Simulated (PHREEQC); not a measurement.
Part of a PHREEQC output (ion-association model, wateq4f.dat) (species under 1e-09 mol/kgw left out):

```
Initial solution 1.

-----------------------------Solution composition------------------------------

	Elements           Molality       Moles

	As(5)             2.600e-03   2.600e-03
	Cl                1.080e-02   1.080e-02
	Fe(3)             3.600e-03   3.600e-03
	Na                5.700e-03   5.700e-03

----------------------------Description of solution----------------------------

                                       pH  =   2.865      Charge balance
                                       pe  =   4.000
                        Activity of water  =   1.000
                 Ionic strength (mol/kgw)  =   1.463e-02
                       Mass of water (kg)  =   1.000e+00
                 Total alkalinity (eq/kg)  =  -4.100e-03
                       Temperature (°C)  =  85.00
                  Electrical balance (eq)  =   2.496e-13
 Percent error, 100*(Cat-|An|)/(Cat+|An|)  =   0.00
                               Iterations  =  10
                                  Total H  = 1.110252e+02
                                  Total O  = 5.552197e+01

----------------------------Distribution of species----------------------------

                                               Log       Log       Log    mole V
   Species          Molality    Activity  Molality  Activity     Gamma  cm³/mol

   H+              1.534e-03   1.364e-03    -2.814    -2.865    -0.051      0.00
   H2O             5.551e+01   9.996e-01     1.744    -0.000     0.000     18.60
As(5)         2.600e-03
   H2AsO4-         1.883e-03   1.640e-03    -2.725    -2.785    -0.060     (0)
   H3AsO4          7.173e-04   7.197e-04    -3.144    -3.143     0.001     (0)
   HAsO4-2         1.794e-07   1.034e-07    -6.746    -6.985    -0.239     (0)
Cl            1.080e-02
   Cl-             1.077e-02   9.364e-03    -1.968    -2.029    -0.061     (0)
   FeCl+2          2.576e-05   1.510e-05    -4.589    -4.821    -0.232     (0)
   FeCl2+          1.488e-07   1.296e-07    -6.827    -6.887    -0.060     (0)
Fe(3)         3.600e-03
   Fe(OH)2+        1.806e-03   1.583e-03    -2.743    -2.801    -0.057     (0)
   FeOH+2          1.675e-03   9.813e-04    -2.776    -3.008    -0.232     (0)
   Fe+3            3.158e-05   1.096e-05    -4.501    -4.960    -0.460     (0)
   Fe2(OH)2+4      2.983e-05   3.290e-06    -4.525    -5.483    -0.958     (0)
   FeCl+2          2.576e-05   1.510e-05    -4.589    -4.821    -0.232     (0)
   Fe(OH)3         1.314e-06   1.318e-06    -5.882    -5.880     0.001     (0)
   Fe3(OH)4+5      3.398e-07   1.084e-08    -6.469    -7.965    -1.496     (0)
   FeCl2+          1.488e-07   1.296e-07    -6.827    -6.887    -0.060     (0)
Na            5.700e-03
   Na+             5.700e-03   4.976e-03    -2.244    -2.303    -0.059     (0)

------------------------------Saturation indices-------------------------------

  Phase               SI** log IAP   log K(358 K,   1 atm)

  As2O5(cr)       -13.59     -6.29    7.30  As2O5
  Fe(OH)2.7Cl.3     5.21      2.17   -3.04  Fe(OH)2.7Cl0.3
  Fe(OH)3(a)       -1.26      3.63    4.89  Fe(OH)3
  Goethite          6.41      3.63   -2.78  FeOOH
  H2(g)           -13.73    -17.10   -3.37  H2
  H2O(g)           -0.22     -0.00    0.22  H2O
  Halite           -6.03     -4.33    1.69  NaCl
  Hematite         15.07      7.27   -7.80  Fe2O3
  Maghemite         0.88      7.27    6.39  Fe2O3
  O2(g)           -38.96    -42.07   -3.11  O2
  Scorodite         0.05    -20.20  -20.25  FeAsO4:2H2O

**For a gas, SI = log10(fugacity). Fugacity = pressure * phi / 1 atm.
  For ideal gases, phi = 1.
```

Question: What share of the As does its main species hold, and what mean charge does dissolved As carry?

Answer: H2AsO4- holds 72 % of the As; over all its species the charge per As is -0.72.

This is a speciation only: nothing precipitates in the calculation. The solution is supersaturated, for example in Hematite (slow to form), Goethite (slow to form), so a real one may precipitate; this is no full list. Species that the database lacks are ignored. The database's scorodite may be far more soluble than the real mineral, and it has no iron arsenate complexes; the constant wasn't checked at its source. At this temperature some constants are extrapolated from 25 °C, and those without enthalpy data are left unchanged. Rows of some solids may be left out of the saturation table. The pe isn't typed and stays at its default of 4, so the indices of metals, sulfur and redox gases mean little. Solids whose constants lack an enthalpy keep their 25 °C log K in the table.
